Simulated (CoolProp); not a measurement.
A simple Rankine cycle with R1234yf: condensing at 300.15 K, boiler at 2.02 MPa, turbine inlet 382.7 K, turbine efficiency 0.65, pump efficiency 0.6, no recuperator. Each further row changes one setting.

The numbers come from the reference Helmholtz-energy equation of state, Lemmon 2022 in CoolProp.

```csv
case,thermal efficiency (%),net work (kJ/kg),heat in (kJ/kg),turbine exit temperature (K),volume ratio over the turbine
as stated,6.1,13.1,214,354.8,2.98
turbine inlet 402.7 K,6.1,14.5,238,376.3,2.91
condensing temperature 292.15 K,7.3,16.3,225,349.9,3.76
boiler pressure 1.41 MPa,4.2,9.43,222,366.2,2.00
turbine efficiency 0.55,5.0,10.8,214,357.0,3.01
```
